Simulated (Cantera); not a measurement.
Silicon oxide and oxynitride deposition: SiCl₄ + N₂O + N₂

Input: 1 mol SiCl₄, a varied amount of N₂O, 4.3 mol N₂, held at 3.68 Torr.

Cantera equilibrium calculation (NASA polynomials, part measured and part estimated; ideal gas, pure solids and liquids). Candidate condensed phases: Si, SiO₂, Si₂N₂O, Si₃N₄; 23 gas species. The tables' values for SiCl₃ are old estimates. The tables hold silica as quartz up to 1696 K and as liquid above; real silica turns to tridymite and cristobalite and melts near 1996 K. Rates play no part.

Stable condensed phases:

```
T in K \ n(N₂O) in mol
         0.61 0.92  1.4  2.1  3.2  4.8  7.2   11
   2098     A    A    B    B    B    B    B    B
   1948     A    B    B    B    B    B    B    B
   1798     B    B    B    B    B    B    B    B
   1648     B    B    B    B    B    B    B    B
   1498     B    B    B    B    B    B    B    B
   1348     B    B    B    B    B    B    B    B
   1198     B    B    B    B    B    B    B    B
   1048     B    B    B    B    B    B    B    B
    898     B    B    B    B    B    B    B    B
    748     B    B    B    B    B    B    B    B
    598     B    B    B    B    B    B    B    B
```

A: gas only; B: SiO₂.
